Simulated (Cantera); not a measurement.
## Adiabatic ignition

An adiabatic, constant-pressure homogeneous reactor starts with C2H4 : O2 : N2 = 1 : 1.88 : 7.05 (molar parts), equivalence ratio 1.6, at 1300 K and 465 Torr.

Detailed kinetics in Cantera: GRI-Mech 3.0 (53 species, 325 reactions). GRI-Mech 3.0 was tuned for natural gas; its chemistry of ethylene as a main component is partial and can be far from experiment.

| t (s) | T (K) | x C2H4 | x O2 | x CH2O | x HCO | x H | x C2H6 |
|---|---|---|---|---|---|---|---|
| 8.00e-6 | 1300 | 0.101 | 0.189 | 8.05e-11 | 4.25e-12 | 6.95e-11 | <1e-12 |
| 2.04e-5 | 1300 | 0.101 | 0.189 | 8.71e-10 | 2.57e-11 | 4.27e-10 | <1e-12 |
| 5.21e-5 | 1300 | 0.101 | 0.189 | 5.02e-8 | 1.18e-9 | 1.97e-8 | <1e-12 |
| 0.000133 | 1492 | 0.0744 | 0.157 | 0.00419 | 0.000186 | 0.000929 | 9.83e-5 |
| 0.000340 | 2677 | <1e-12 | 0.00208 | 1.66e-9 | 1.95e-7 | 0.0249 | <1e-12 |
| 0.000868 | 2716 | <1e-12 | 0.00163 | 1.91e-9 | 1.84e-7 | 0.0215 | <1e-12 |
| 0.00222 | 2730 | <1e-12 | 0.00140 | 2.07e-9 | 1.80e-7 | 0.0199 | <1e-12 |
| 0.00566 | 2728 | <1e-12 | 0.00135 | 2.08e-9 | 1.79e-7 | 0.0197 | <1e-12 |
| 0.0144 | 2728 | <1e-12 | 0.00134 | 2.09e-9 | 1.79e-7 | 0.0196 | <1e-12 |
| 0.0369 | 2728 | <1e-12 | 0.00134 | 2.09e-9 | 1.79e-7 | 0.0196 | <1e-12 |
| 0.0941 | 2728 | <1e-12 | 0.00134 | 2.09e-9 | 1.79e-7 | 0.0196 | <1e-12 |
| 0.240 | 2728 | <1e-12 | 0.00134 | 2.09e-9 | 1.79e-7 | 0.0196 | <1e-12 |
| 0.614 | 2728 | <1e-12 | 0.00134 | 2.09e-9 | 1.79e-7 | 0.0196 | <1e-12 |
| 1.57 | 2728 | <1e-12 | 0.00134 | 2.09e-9 | 1.79e-7 | 0.0196 | <1e-12 |
| 4.00 | 2728 | <1e-12 | 0.00134 | 2.09e-9 | 1.79e-7 | 0.0196 | <1e-12 |
x: mole fraction; the columns are a selection and need not sum to one.

The time of steepest temperature rise comes out as 0.150 ms. The temperature at 4.00 s is 2728 K and the equilibrium temperature comes out as 2728 K. The x(C2H4) at 4.00 s is <1e-12 (gas-phase equilibrium <1e-12) and the x(O2) at 4.00 s comes out as 0.00134 (gas-phase equilibrium 0.00134). The x(CH2O) at 4.00 s comes out as 2.09e-9 (gas-phase equilibrium 2.09e-9).
